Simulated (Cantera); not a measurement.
A Cantera script and what it prints.

```python
import numpy as np
import cantera as ct

gas_names = """
    H2O2 H2 O2 OH
""".split()
cond_names = """
    NbO(s) NbO(L) Nb2O5(s) Nb2O5(L) Nb(cr) Nb(L) NbO2(I) NbO2(II) NbO2(III) NbO2(L)
""".split()


# ... load() reads the species with a 1 bar reference pressure and builds the phases ...
species = {s.name: s for s in load("nasa_gas.yaml", gas_names) + load("nasa_condensed.yaml", cond_names)}
# Each term lists the table entries of one substance; the one whose range holds T is used.
reactions = {
    '3 H2O2(g) + 4 NbO = 2 Nb2O5 + 3 H2(g)':
        [(-3, ['H2O2']), (-4, ['NbO(s)', 'NbO(L)']), (2, ['Nb2O5(s)', 'Nb2O5(L)']), (3, ['H2'])],
    '4 Nb + 5 O2(g) = 2 Nb2O5':
        [(-4, ['Nb(cr)', 'Nb(L)']), (-5, ['O2']), (2, ['Nb2O5(s)', 'Nb2O5(L)'])],
    'H2(g) + 2 Nb2O5 = 2 OH(g) + 4 NbO2':
        [(-1, ['H2']), (-2, ['Nb2O5(s)', 'Nb2O5(L)']), (2, ['OH']), (4, ['NbO2(I)', 'NbO2(II)', 'NbO2(III)', 'NbO2(L)'])],
}


def pick(names, T):
    return next(species[n] for n in names if species[n].thermo.min_temp <= T <= species[n].thermo.max_temp)


results = []
for label, terms in reactions.items():
    print(label)
    print("     T/K   dH/kJ  dS/(J/K)   dG/kJ   log10 K")
    for T in [950, 1100, 1250, 1400, 1550, 1700]:
        used = [(nu, pick(names, T)) for nu, names in terms]
        dH = sum(nu * s.thermo.h(T) for nu, s in used) / 1e6
        dS = sum(nu * s.thermo.s(T) for nu, s in used) / 1e3
        dG = dH - T * dS / 1e3
        logK = -dG * 1e6 / (ct.gas_constant * T * np.log(10))
        results.append((label, T, dH, dS, dG, logK, [s.name for _, s in used]))
        print(f"{T:8g} {dH:8.1f} {dS:8.1f} {dG:8.1f} {logK:8.2f}")
```

Output:

```
3 H2O2(g) + 4 NbO = 2 Nb2O5 + 3 H2(g)
     T/K   dH/kJ  dS/(J/K)   dG/kJ   log10 K
     950  -1673.4   -152.0  -1528.9    84.06
    1100  -1666.2   -145.0  -1506.7    71.54
    1250  -1660.0   -139.7  -1485.3    62.07
    1400  -1654.6   -135.7  -1464.7    54.65
    1550  -1650.3   -132.7  -1444.6    48.68
    1700  -1647.0   -130.7  -1424.8    43.78
4 Nb + 5 O2(g) = 2 Nb2O5
     T/K   dH/kJ  dS/(J/K)   dG/kJ   log10 K
     950  -3765.1   -841.2  -2965.9   163.07
    1100  -3755.3   -831.7  -2840.4   134.88
    1250  -3745.5   -823.4  -2716.3   113.51
    1400  -3736.0   -816.2  -2593.4    96.76
    1550  -3726.9   -810.0  -2471.4    83.28
    1700  -3718.3   -804.7  -2350.3    72.21
H2(g) + 2 Nb2O5 = 2 OH(g) + 4 NbO2
     T/K   dH/kJ  dS/(J/K)   dG/kJ   log10 K
     950    698.9    179.4    528.4   -29.05
    1100    717.6    196.9    501.0   -23.79
    1250    722.7    201.3    471.1   -19.68
    1400    723.4    201.8    440.8   -16.45
    1550    723.8    202.1    410.5   -13.83
    1700    724.0    202.2    380.2   -11.68
```

Source: NASA polynomial tables (part measured, part estimated), evaluated in Cantera. NbO: taken at fixed stoichiometry. Condensed species are held in their standard states even where they would react or evaporate.
